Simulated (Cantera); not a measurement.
# Thermodynamics of carbothermic reduction, feed TiO2 + C + N2 + CH4

Input: 1 mol TiO2, 1.6 mol C, 0.69 mol N2, a varied amount of CH4, equilibrated at 0.00133 bar.

Equilibrium computed with Cantera from the NASA thermochemical tables; the gas is ideal and each condensed phase is pure. Candidate condensed phases: C, C6H6, C7H8, C8H18, H2O, Ti, TiC, TiN, TiO, TiO2, Ti2O3, Ti3O5, Ti4O7; 139 gas species. Mutual solubility and eutectic melting of coexisting phases are not modelled. TiN, TiC: taken at fixed stoichiometry. Condensed phases not in the tables: solid solutions among these carbides, nitrides and lower oxides. Kinetics and transport are ignored.

Stable condensed phases:

```
T in K \ n(CH4) in mol
         0.46 0.57 0.69 0.85    1  1.3  1.5  1.9  2.3  2.8
   2498     A    A    A    A    A    A    A    B    B    B
   2423     A    A    A    A    A    A    A    B    B    B
   2348     C    C    C    C    A    A    B    B    B    B
   2273     C    C    C    C    C    A    B    B    B    B
   2198     C    C    C    C    C    C    B    B    B    B
   2123     C    C    C    C    C    C    B    B    B    B
   2048     C    C    C    C    C    C    B    B    B    B
   1973     C    C    C    C    C    C    B    B    B    B
   1898     C    C    C    C    C    C    B    B    B    B
   1823     C    C    C    C    C    C    B    B    B    B
   1748     C    C    C    C    C    C    B    B    B    B
   1673     C    C    C    C    C    C    B    B    B    B
   1598     C    C    C    C    C    C    B    B    B    B
```

A: TiC; B: C + TiC; C: TiC + TiN.
